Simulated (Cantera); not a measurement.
Cantera run:

```python
import numpy as np
import cantera as ct

gas_names = """
    NO CrO3 O N2O N2
""".split()
cond_names = """
    Cr2N(s) CrN(s) Cr(cr) Cr(L) Cr2O3(s) Cr2O3(L)
""".split()


# ... load() reads the species with a 1 bar reference pressure and builds the phases ...
species = {s.name: s for s in load("nasa_gas.yaml", gas_names) + load("nasa_condensed.yaml", cond_names)}
# Each term lists the table entries of one substance; the one whose range holds T is used.
reactions = {
    '3 NO(g) + 4 Cr2N = CrO3(g) + 7 CrN':
        [(-3, ['NO']), (-4, ['Cr2N(s)']), (1, ['CrO3']), (7, ['CrN(s)'])],
    'O(g) + 2 Cr2N = N2O(g) + 4 Cr':
        [(-1, ['O']), (-2, ['Cr2N(s)']), (1, ['N2O']), (4, ['Cr(cr)', 'Cr(L)'])],
    '2 Cr2O3 + N2(g) = 2 Cr2N + 6 O(g)':
        [(-2, ['Cr2O3(s)', 'Cr2O3(L)']), (-1, ['N2']), (2, ['Cr2N(s)']), (6, ['O'])],
}


def pick(names, T):
    return next(species[n] for n in names if species[n].thermo.min_temp <= T <= species[n].thermo.max_temp)


results = []
for label, terms in reactions.items():
    print(label)
    print("     T/K   dH/kJ  dS/(J/K)   dG/kJ   log10 K")
    for T in [500, 650, 800, 950, 1100, 1250]:
        used = [(nu, pick(names, T)) for nu, names in terms]
        dH = sum(nu * s.thermo.h(T) for nu, s in used) / 1e6
        dS = sum(nu * s.thermo.s(T) for nu, s in used) / 1e3
        dG = dH - T * dS / 1e3
        logK = -dG * 1e6 / (ct.gas_constant * T * np.log(10))
        results.append((label, T, dH, dS, dG, logK, [s.name for _, s in used]))
        print(f"{T:8g} {dH:8.1f} {dS:8.1f} {dG:8.1f} {logK:8.2f}")
```

Output:

```
3 NO(g) + 4 Cr2N = CrO3(g) + 7 CrN
     T/K   dH/kJ  dS/(J/K)   dG/kJ   log10 K
     500   -879.3   -348.2   -705.2    73.67
     650   -877.6   -345.0   -653.3    52.50
     800   -876.7   -343.8   -601.6    39.28
     950   -877.4   -344.6   -550.0    30.24
    1100   -879.8   -346.9   -498.2    23.66
    1250   -883.7   -350.2   -445.9    18.63
O(g) + 2 Cr2N = N2O(g) + 4 Cr
     T/K   dH/kJ  dS/(J/K)   dG/kJ   log10 K
     500     78.8     11.6     73.0    -7.63
     650     75.6      5.9     71.7    -5.76
     800     72.5      1.7     71.2    -4.65
     950     69.5     -1.8     71.2    -3.91
    1100     66.6     -4.6     71.7    -3.40
    1250     64.3     -6.6     72.5    -3.03
2 Cr2O3 + N2(g) = 2 Cr2N + 6 O(g)
     T/K   dH/kJ  dS/(J/K)   dG/kJ   log10 K
     500   3516.7    750.9   3141.2  -328.16
     650   3519.4    755.7   3028.2  -243.35
     800   3521.6    758.7   2914.6  -190.30
     950   3524.2    761.6   2800.6  -153.99
    1100   3527.2    764.6   2686.1  -127.55
    1250   3530.9    767.8   2571.2  -107.44
```

Standard-state values (1 bar) from the NASA 1993 polynomials, evaluated with Cantera. Condensed species are held in their standard states even where they would react or evaporate.
